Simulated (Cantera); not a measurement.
Feed: 1 mol C₂H₆, 3.1 mol H₂, 6.5 mol N₂, held at 2452 °C and 38.0 mbar.

Cantera equilibrium calculation (NASA polynomials, part measured and part estimated; ideal gas, pure solids and liquids). Candidate condensed phases: C, C₆H₆, C₇H₈, C₈H₁₈; 92 gas species. Kinetics and transport are ignored.

Base state: N₂ 0.442, H₂ 0.316, H 0.180, HCN 0.0443, C₂H₂ (acetylene) 0.00814, HNC 0.00658, CN 0.00195, C₂H 0.000515 (mole fractions); condensed: C(graphite).

Task: What changes in the equilibrium state with this change: temperature from 2452 °C to 925 °C?

Result: 
```csv
species,before,after
N₂,0.442,0.516
H₂,0.316,0.484
CH₄,4.09e-7,0.000143
H,0.180,6.80e-7
HCN,0.0443,3.65e-5
CN,0.00195,<1e-9
C₂H,0.000515,<1e-9
C₃,0.000322,<1e-9
"C(graphite), mol",1.00,2.00
```

Task: What changes in the equilibrium state with this change: 0.19 mol O₂ added?

Result: 
```csv
species,before,after
N₂,0.442,0.430
H₂,0.316,0.306
H,0.180,0.177
CO,0,0.0266
HCN,0.0443,0.0430
C₂H₂ (vinylidene),1.27e-5,1.23e-5
C₂H₂ (acetylene),0.00814,0.00789
C₄H₂,8.73e-5,8.46e-5
HNC,0.00658,0.00638
C₂N₂,0.000118,0.000115
"C(graphite), mol",1.00,0.624
```
Further candidate phases: H₂O.
